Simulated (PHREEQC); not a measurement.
## Cooling-tower water (model solution)

A made-up water analysis in mg/L, 40 °C, pH 8.07, pe -0.1: Na 459; K 0.193; Ca 136; Mg 45.1; Cl 631; S(6) as SO4 191; Alkalinity as HCO3 598; N(-3) as NH4 0.174; Si as SiO2 0.373; Sr 0.693.

Na is adjusted to close the charge balance.
Valence states are taken as typed.

All values are PHREEQC results (ion-association model, wateq4f.dat), not measurements.

Question: Give the saturation index SI = log(IAP/K) of SiO2(a) (SiO2), Nahcolite (NaHCO3), Quartz (SiO2), Gypsum (CaSO4:2H2O), before anything precipitates. Which could form?

Answer: SiO2(a) -2.62; Nahcolite -3.47; Quartz -1.45; Gypsum -1.39. All of them are undersaturated. (pH 8.07.)

Away from 25 °C the constants follow the database's enthalpies or fits; those with neither stay at their 25 °C values.

A positive SI says that a solid can form, not how fast.
